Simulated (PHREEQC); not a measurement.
PHREEQC input (ion-association model, phreeqc.dat):

```
SOLUTION 1
  temp 30
  units mol/kgw
  pH 7 charge
  N(5) 0.41
  Si 4.4e-07
  S(6) 0.0062
  Cu(2) 0.0062
END
```

Output:

```
Initial solution 1.

-----------------------------Solution composition------------------------------

	Elements           Molality       Moles

	Cu(2)             6.200e-03   6.200e-03
	N(5)              4.100e-01   4.100e-01
	S(6)              6.200e-03   6.200e-03
	Si                4.400e-07   4.400e-07

----------------------------Description of solution----------------------------

                                       pH  =   0.508      Charge balance
                                       pe  =   4.000
    Specific Conductance (µS/cm,  30°C)  = 138782
                        Density (g/cm³)  =   1.00968
                               Volume (L)  =   1.01698
                        Activity of water  =   0.986
                 Ionic strength (mol/kgw)  =   4.234e-01
                       Mass of water (kg)  =   1.000e+00
                 Total alkalinity (eq/kg)  =  -4.100e-01
                       Temperature (°C)  =  30.00
                  Electrical balance (eq)  =   1.435e-13
 Percent error, 100*(Cat-|An|)/(Cat+|An|)  =   0.00
                               Iterations  =   9
                                  Total H  = 1.114224e+02
                                  Total O  = 5.676102e+01

----------------------------Distribution of species----------------------------

                                               Log       Log       Log    mole V
   Species          Molality    Activity  Molality  Activity     Gamma  cm³/mol

   H+              4.044e-01   3.108e-01    -0.393    -0.508    -0.114      0.00
   OH-             7.235e-14   4.657e-14   -13.141   -13.332    -0.191     -2.88
   H2O             5.551e+01   9.859e-01     1.744    -0.006     0.000     18.09
Cu(2)         6.200e-03
   Cu+2            6.163e-03   1.599e-03    -2.210    -2.796    -0.586    -25.51
   CuSO4           3.706e-05   4.085e-05    -4.431    -4.389     0.042     13.67
   CuOH+           7.683e-11   5.073e-11   -10.114   -10.295    -0.180     (0)
   Cu2(OH)2+2      6.508e-15   1.835e-15   -14.187   -14.736    -0.550     (0)
   Cu(OH)2         3.050e-16   3.362e-16   -15.516   -15.473     0.042     (0)
   Cu(OH)3-        8.820e-29   6.427e-29   -28.055   -28.192    -0.137     (0)
   Cu(OH)4-2       1.443e-40   0.000e+00   -39.841   -40.391    -0.550     (0)
H(0)          1.181e-12
   H2              5.907e-13   6.512e-13   -12.229   -12.186     0.042     28.60
N(5)          4.100e-01
   NO3-            4.100e-01   2.564e-01    -0.387    -0.591    -0.204     30.55
O(0)          0.000e+00
   O2              0.000e+00   0.000e+00   -66.475   -66.433     0.042     30.77
S(6)          6.200e-03
   HSO4-           5.606e-03   4.085e-03    -2.251    -2.389    -0.137     41.15
   SO4-2           5.572e-04   1.209e-04    -3.254    -3.917    -0.663     17.51
   CuSO4           3.706e-05   4.085e-05    -4.431    -4.389     0.042     13.67
Si            4.400e-07
   H4SiO4          4.400e-07   4.851e-07    -6.357    -6.314     0.042     51.69
   H3SiO4-         4.124e-16   2.723e-16   -15.385   -15.565    -0.180     28.68
   H2SiO4-2        3.415e-28   8.176e-29   -27.467   -28.087    -0.621     (0)

------------------------------Saturation indices-------------------------------

  Phase               SI** log IAP   log K(303 K,   1 atm)

  Chalcedony       -2.81     -6.30   -3.49  SiO2
  H2(g)            -9.07    -12.19   -3.11  H2
  H2O(g)           -1.38     -0.01    1.38  H2O
  O2(g)           -63.51    -66.43   -2.93  O2
  Quartz           -2.39     -6.30   -3.91  SiO2
  SiO2(a)          -3.63     -6.30   -2.67  SiO2

**For a gas, SI = log10(fugacity). Fugacity = pressure * phi / 1 atm.
  For ideal gases, phi = 1.
```

Precipitation was switched off in this run. Rows of some solids may be left out of the saturation table. The pe isn't typed and stays at its default of 4, so the indices of metals, sulfur and redox gases mean little.
